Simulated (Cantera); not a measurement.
**Dilute partial oxidation**

An isothermal, constant-pressure homogeneous reactor starts with 1.05 % C2H4, 3.25 % O2, 95.7 % N2, at 1150 K and 450 Torr.

Computed with Cantera and GRI-Mech 3.0 (53 species, 325 reactions). GRI-Mech 3.0 was tuned for natural gas; its chemistry of ethylene as a main component is partial and can be far from experiment. The temperature is held fixed by assumption; the heat of reaction is taken as removed at once.

| t (s) | x C2H4 | x O2 | x HCO | x H2O | x CH4 |
|---|---|---|---|---|---|
| 0.000900 | 0.0105 | 0.0325 | 3.10e-11 | 4.60e-9 | 2.21e-10 |
| 0.00189 | 0.00862 | 0.0302 | 4.76e-6 | 0.00145 | 7.30e-5 |
| 0.00398 | 0.00122 | 0.0162 | 7.09e-7 | 0.0128 | 0.000459 |
| 0.00838 | <1e-12 | 0.00515 | 1.72e-8 | 0.0197 | 6.04e-12 |
| 0.0176 | <1e-12 | 0.00208 | 1.85e-9 | 0.0204 | <1e-12 |
| 0.0371 | <1e-12 | 0.00130 | 1.41e-10 | 0.0208 | <1e-12 |
| 0.0781 | <1e-12 | 0.00106 | 8.42e-12 | 0.0210 | <1e-12 |
| 0.164 | <1e-12 | 0.000985 | <1e-12 | 0.0210 | <1e-12 |
| 0.346 | <1e-12 | 0.000963 | <1e-12 | 0.0210 | <1e-12 |
| 0.727 | <1e-12 | 0.000958 | <1e-12 | 0.0210 | <1e-12 |
| 1.53 | <1e-12 | 0.000956 | <1e-12 | 0.0211 | <1e-12 |
| 3.22 | <1e-12 | 0.000956 | <1e-12 | 0.0211 | <1e-12 |
| 6.78 | <1e-12 | 0.000956 | <1e-12 | 0.0211 | <1e-12 |
| 14.3 | <1e-12 | 0.000956 | <1e-12 | 0.0211 | <1e-12 |
| 30.0 | <1e-12 | 0.000956 | <1e-12 | 0.0211 | <1e-12 |
x: mole fraction; the columns are a selection and need not sum to one.

Equilibrium at this temperature and pressure: C2H4 <1e-12, O2 0.000952, HCO <1e-12, H2O 0.0211, CH4 <1e-12 (gas phase only).
